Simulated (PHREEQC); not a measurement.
PHREEQC input (ion-association model, wateq4f.dat):

```
SOLUTION 1
  temp 60
  units mol/kgw
  pH 7 charge
  Sr 0.00023
  S(6) 0.00015
  Cu(2) 0.00015
  Br 0.42
  Mg 0.21
END
```

Output (species under 1e-12 mol/kgw left out):

```
Initial solution 1.

-----------------------------Solution composition------------------------------

	Elements           Molality       Moles

	Br                4.200e-01   4.200e-01
	Cu(2)             1.500e-04   1.500e-04
	Mg                2.100e-01   2.100e-01
	S(6)              1.500e-04   1.500e-04
	Sr                2.300e-04   2.300e-04

----------------------------Description of solution----------------------------

                                       pH  =   7.681      Charge balance
                                       pe  =   4.000
                        Activity of water  =   0.989
                 Ionic strength (mol/kgw)  =   6.300e-01
                       Mass of water (kg)  =   1.000e+00
                 Total alkalinity (eq/kg)  =   4.600e-04
                       Temperature (°C)  =  60.00
                  Electrical balance (eq)  =  -1.251e-16
 Percent error, 100*(Cat-|An|)/(Cat+|An|)  =  -0.00
                               Iterations  =  16
                                  Total H  = 1.110129e+02
                                  Total O  = 5.550728e+01

----------------------------Distribution of species----------------------------

                                               Log       Log       Log    mole V
   Species          Molality    Activity  Molality  Activity     Gamma  cm³/mol

   OH-             7.383e-06   4.402e-06    -5.132    -5.356    -0.225     (0)
   H+              2.800e-08   2.086e-08    -7.553    -7.681    -0.128      0.00
   H2O             5.551e+01   9.893e-01     1.744    -0.005     0.000     18.32
Br            4.200e-01
   Br-             4.200e-01   3.054e-01    -0.377    -0.515    -0.138     (0)
Cu(2)         1.500e-04
   Cu(OH)2         7.930e-05   9.168e-05    -4.101    -4.038     0.063     (0)
   Cu2(OH)2+2      3.005e-05   8.400e-06    -4.522    -5.076    -0.554     (0)
   Cu+2            9.095e-06   1.951e-06    -5.041    -5.710    -0.668     (0)
   CuOH+           1.501e-06   9.254e-07    -5.824    -6.034    -0.210     (0)
   CuSO4           2.068e-09   2.390e-09    -8.685    -8.622     0.063     (0)
   Cu(OH)3-        3.603e-10   2.620e-10    -9.443    -9.582    -0.138     (0)
Mg            2.100e-01
   Mg+2            2.096e-01   5.533e-02    -0.679    -1.257    -0.579     (0)
   MgOH+           2.324e-04   1.612e-04    -3.634    -3.793    -0.159     (0)
   MgSO4           1.215e-04   1.405e-04    -3.915    -3.852     0.063     (0)
S(6)          1.500e-04
   MgSO4           1.215e-04   1.405e-04    -3.915    -3.852     0.063     (0)
   SO4-2           2.845e-05   4.833e-06    -4.546    -5.316    -0.770     (0)
   SrSO4           6.109e-08   7.062e-08    -7.214    -7.151     0.063     (0)
   CuSO4           2.068e-09   2.390e-09    -8.685    -8.622     0.063     (0)
   HSO4-           3.636e-11   2.308e-11   -10.439   -10.637    -0.197     (0)
Sr            2.300e-04
   Sr+2            2.299e-04   5.183e-05    -3.638    -4.285    -0.647     (0)
   SrSO4           6.109e-08   7.062e-08    -7.214    -7.151     0.063     (0)
   SrOH+           1.935e-10   1.261e-10    -9.713    -9.899    -0.186     (0)

------------------------------Saturation indices-------------------------------

  Phase               SI** log IAP   log K(333 K,   1 atm)

  Antlerite        -0.03      8.26    8.29  Cu3(OH)4SO4
  Brochantite       2.56     17.90   15.34  Cu4(OH)6SO4
  Brucite          -0.66     14.09   14.75  Mg(OH)2
  Celestite        -2.81     -9.60   -6.79  SrSO4
  Chalcanthite     -8.52    -11.05   -2.53  CuSO4:5H2O
  Cu(OH)2           2.18      9.64    7.47  Cu(OH)2
  CuOCuSO4        -10.17     -1.38    8.79  CuO:CuSO4
  CuSO4           -12.64    -11.03    1.61  CuSO4
  Epsomite         -4.68     -6.61   -1.92  MgSO4:7H2O
  H2(g)           -23.36    -26.65   -3.29  H2
  H2O(g)           -0.70     -0.00    0.70  H2O
  Langite           4.16     17.90   13.74  Cu4(OH)6SO4:H2O
  O2(g)           -25.92    -28.99   -3.06  O2
  Tenorite          3.20      9.65    6.45  CuO

**For a gas, SI = log10(fugacity). Fugacity = pressure * phi / 1 atm.
  For ideal gases, phi = 1.
```

No solid was allowed to form. Saturation is exceeded, for instance for Cu(OH)2, Tenorite (slow to form); the values hold only as long as no solid forms. Species that the database lacks are ignored. Away from 25 °C the constants follow the database's enthalpies or fits; those with neither stay at their 25 °C values. The database's constant for dissolved Cu(OH)2 is higher than later reviews accept. Rows of some solids may be left out of the saturation table. The pe isn't typed and stays at its default of 4, so the indices of metals, sulfur and redox gases mean little. Solids whose constants lack an enthalpy keep their 25 °C log K in the table.
